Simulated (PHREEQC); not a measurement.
Model water analysis in mmol/kgw, 25 °C, pH 6.45, pe 12: Na 0.0423; K 0.0167; Ca 0.0476; Mg 0.0106; Cl 0.0247; S(6) 0.0225; Alkalinity (meq/kgw) 0.106; Ni 0.00118; Cu(2) 3.63e-05; Ba 2.06e-05; O(0) (counted as O atoms) 0.000283.

Na is adjusted to close the charge balance.
Valence states are taken as typed.

Computed with PHREEQC (ion-association model, wateq4f.dat).

```csv
quantity,before,after
Ni+2 (mol/kgw),1.06e-6,3.35e-6
CaSO4 (mol/kgw),1.82e-7,2.43e-6
NiCO3 (mol/kgw),1.01e-7,1.15e-6
CaHCO3+ (mol/kgw),5.95e-8,8.69e-7
SI of Tenorite (CuO),-2.31,-1.83
SI of Barite (BaSO4),-2.44,-1.31
```

Which change was made?
A. all concentrations times 4 at the same typed pH
B. temperature from 25 to 65 °C at the same typed pH
C. pH from 6.45 to 6.75 at the same alkalinity
D. pH from 6.45 to 7.45 at the same alkalinity

A, all concentrations times 4 at the same typed pH

Precipitation was switched off in this run. The database's constant for dissolved Cu(OH)2 is higher than later reviews accept. The database's nickel carbonate constants are estimates that later reviews lower a good deal.
